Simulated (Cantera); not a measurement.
An isothermal, constant-pressure homogeneous reactor starts with 0.208 % CH₄, 98.9 % H₂, 0.871 % O₂, equivalence ratio 57, at 2925 K and 0.132 atm.

Computed with Cantera and GRI-Mech 3.0 (53 species, 325 reactions).

x: mole fraction; the columns are a selection and need not sum to one.

```tsv
t (s)	x CH₄	x H₂	x O₂	x CH₂CO	x H₂O₂
2.00e-5	0.00167	0.974	0.00556	1.00e-9	5.64e-7
6.21e-5	0.00121	0.950	0.000121	?	9.91e-9
0.000193	0.000675	0.932	6.22e-8	?	1.52e-11
0.000599	0.000116	0.903	1.55e-7	?	2.57e-11
0.00186	1.60e-6	0.853	3.97e-7	?	4.13e-11
0.00578	2.89e-12	0.762	1.31e-6	<1e-12	7.60e-11
0.0179	<1e-12	0.701	2.32e-6	<1e-12	9.76e-11
0.0557	<1e-12	0.698	2.40e-6	<1e-12	9.89e-11
0.173	<1e-12	0.698	2.40e-6	<1e-12	9.89e-11
0.537	<1e-12	0.698	2.40e-6	<1e-12	9.89e-11
1.67	<1e-12	0.698	2.40e-6	<1e-12	9.89e-11
5.18	<1e-12	0.698	2.40e-6	<1e-12	9.89e-11
16.1	<1e-12	0.698	2.40e-6	<1e-12	9.89e-11
50.0	<1e-12	0.698	2.40e-6	<1e-12	9.89e-11
```

### Question
Some entries are withheld; supply them.

### Answer

- 6.21e-5, x CH₂CO: 8.86e-9
- 0.000193, x CH₂CO: 8.13e-8
- 0.000599, x CH₂CO: 1.49e-7
- 0.00186, x CH₂CO: 3.65e-9
